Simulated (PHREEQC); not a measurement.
Make-up at 23 °C: 23 mmol/kgw HF, 0.88 mmol/kgw (NH4)2SiF6, 36 mmol/kgw H3PO4 and 1.9 mmol/kgw H2SO4. It is in equilibrium with CO2 at log p = -3.5 (atm). Otherwise closed; pH follows from the charge balance.

Equilibrium calculation in PHREEQC: ion-association model, phreeqc.dat.

Each row changes one thing in this solution. This is a speciation only: nothing precipitates in the calculation.

```
case                                              pH  ionic strength (mol/kgw)  HF (mol/kgw)  F- (mol/kgw)  HF2- (mol/kgw)  H4SiO4 (mol/kgw)  SI of Quartz (SiO2)
----------------------------------------------  ----  ------------------------  ------------  ------------  --------------  ----------------  -------------------
as made                                         1.83                    0.0203        0.0216       0.00117         9.53e-5           5.35e-9                -4.26
H2SO4 left out                                  1.88                    0.0175        0.0215       0.00129        0.000104           4.59e-9                -4.32
H3PO4 left out                                  2.25                    0.0102        0.0199       0.00271        0.000204           1.50e-9                -4.81
temperature from 23 to 70 °C                    1.92                    0.0167        0.0225      0.000603         5.92e-5           2.82e-5                -1.14
diluted 100-fold with water                     3.29                  0.000557      0.000118      0.000165         7.33e-8           8.80e-6                -1.05
H3PO4 replaced by Na3PO4 at the same molality   8.84                     0.141       4.09e-8        0.0274         4.21e-9          0.000778                +0.92
H2SO4 from 0.0019 to 0.00171 mol/kgw            1.83                    0.0200        0.0216       0.00118         9.62e-5           5.27e-9                -4.27
H3PO4 replaced by NaH2PO4 at the same molality  2.65                    0.0426        0.0161       0.00610        0.000370          5.79e-10                -5.22
```

Complexes and solids missing from the database can't appear. Some of these states are supersaturated (in Quartz (slow to form), Chalcedony (slow to form), for instance). At this temperature some constants are extrapolated from 25 °C, and those without enthalpy data are left unchanged. SiF6-2 is the database's only silicon fluoride.
